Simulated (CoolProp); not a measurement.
A single-stage vapour-compression cycle with CF3OCH3 (HFE-143m): evaporating at 270.15 K (dew point), condensing at 305.15 K (bubble point), superheat 8 K, subcooling 2 K, compressor efficiency 0.75, no pressure losses. Each further row changes one setting.

Model: reference Helmholtz-energy equation of state, Akasaka 2012, in CoolProp.

```tsv
case	cooling COP	pressure ratio	discharge temperature (K)	refrigerating effect (kJ/kg)	volumetric capacity (kJ/m³)
as stated	4.95	3.04	321.4	160	1730
evaporating temperature 275.15 K	6.02	2.55	319.8	164	2100
condensing temperature 300.15 K	5.94	2.64	315.6	168	1810
subcooling 7 K	5.18	3.04	321.4	168	1810
superheat 18 K	5.00	3.04	331.6	170	1750
compressor efficiency 0.65	4.29	3.04	325.9	160	1730
```
